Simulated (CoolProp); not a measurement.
Acetone at 300.11 K and 0.0253 MPa is compressed adiabatically to 0.145 MPa with isentropic efficiency 0.75. Each further row changes one setting.

The numbers come from the reference Helmholtz-energy equation of state, Lemmon 2006 in CoolProp. It is a short technical equation, of lower accuracy than the large ones.

| case | work (kJ/kg) | final temperature (K) | final density (kg/m³) |
|---|---|---|---|
| as stated | 107 | 379.1 | [?] |
| efficiency 1 | 80.1 | 362.6 | [?] |
| efficiency 0.65 | [?] | 389.2 | [?] |

### Question
Fill in the missing entries.

### Answer

- as stated, final density (kg/m³): 2.78
- efficiency 1, final density (kg/m³): 2.93
- efficiency 0.65, work (kJ/kg): 123
- efficiency 0.65, final density (kg/m³): 2.70
